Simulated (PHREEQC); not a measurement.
Part of a PHREEQC output (ion-association model, phreeqc.dat) (species under 1e-09 mol/kgw left out):

```
Initial solution 1.

-----------------------------Solution composition------------------------------

	Elements           Molality       Moles

	B                 3.600e-04   3.600e-04
	C(4)              3.200e-02   3.200e-02
	Cl                1.050e-01   1.050e-01
	K                 1.370e-01   1.370e-01
	Na                1.800e-04   1.800e-04

----------------------------Description of solution----------------------------

                                       pH  =   8.222      Charge balance
                                       pe  =   4.000
    Specific Conductance (µS/cm,  20°C)  = 14152
                        Density (g/cm³)  =   1.00526
                               Volume (L)  =   1.00576
                        Activity of water  =   0.995
                 Ionic strength (mol/kgw)  =   1.377e-01
                       Mass of water (kg)  =   1.000e+00
                 Total alkalinity (eq/kg)  =   3.218e-02
                       Total CO2 (mol/kg)  =   3.200e-02
                       Temperature (°C)  =  20.00
                  Electrical balance (eq)  =   3.150e-13
 Percent error, 100*(Cat-|An|)/(Cat+|An|)  =   0.00
                               Iterations  =   6
                                  Total H  = 1.110447e+02
                                  Total O  = 5.560296e+01

----------------------------Distribution of species----------------------------

                                               Log       Log       Log    mole V
   Species          Molality    Activity  Molality  Activity     Gamma  cm³/mol

   OH-             1.537e-06   1.135e-06    -5.813    -5.945    -0.132     -3.87
   H+              7.380e-09   6.004e-09    -8.132    -8.222    -0.090      0.00
   H2O             5.551e+01   9.953e-01     1.744    -0.002     0.000     18.05
B             3.600e-04
   H3BO3           3.221e-04   3.324e-04    -3.492    -3.478     0.014     38.83
   H2BO3-          3.793e-05   2.904e-05    -4.421    -4.537    -0.116     (0)
C(4)          3.200e-02
   HCO3-           3.118e-02   2.402e-02    -1.506    -1.619    -0.113     24.92
   CO3-2           4.783e-04   1.685e-04    -3.320    -3.773    -0.453     -4.41
   CO2             3.382e-04   3.491e-04    -3.471    -3.457     0.014     34.19
   NaHCO3          1.841e-06   1.900e-06    -5.735    -5.721     0.014      1.80
   NaCO3-          4.333e-07   3.318e-07    -6.363    -6.479    -0.116     -0.61
   (CO2)2          1.829e-09   1.887e-09    -8.738    -8.724     0.014     68.37
Cl            1.050e-01
   Cl-             1.050e-01   7.822e-02    -0.979    -1.107    -0.128     18.21
K             1.370e-01
   K+              1.370e-01   1.017e-01    -0.863    -0.993    -0.130      9.11
Na            1.800e-04
   Na+             1.777e-04   1.367e-04    -3.750    -3.864    -0.114     -1.29
   NaHCO3          1.841e-06   1.900e-06    -5.735    -5.721     0.014      1.80
   NaCO3-          4.333e-07   3.318e-07    -6.363    -6.479    -0.116     -0.61

------------------------------Saturation indices-------------------------------

  Phase               SI** log IAP   log K(293 K,   1 atm)

  CO2(g)           -2.05     -3.46   -1.41  CO2
  H2(g)           -24.48    -27.57   -3.09  H2
  H2O(g)           -1.64     -0.00    1.63  H2O
  Halite           -6.54     -4.97    1.57  NaCl
  O2(g)           -36.03    -38.88   -2.85  O2
  Sylvite          -2.97     -2.10    0.87  KCl

**For a gas, SI = log10(fugacity). Fugacity = pressure * phi / 1 atm.
  For ideal gases, phi = 1.
```

What share of the C does its main species hold, and what mean charge does dissolved C carry?

HCO3- holds 97 % of the C; over all its species the charge per C is -1.00.

No solid was allowed to form. Rows of some solids may be left out of the saturation table. The pe isn't typed and stays at its default of 4, so the indices of metals, sulfur and redox gases mean little.
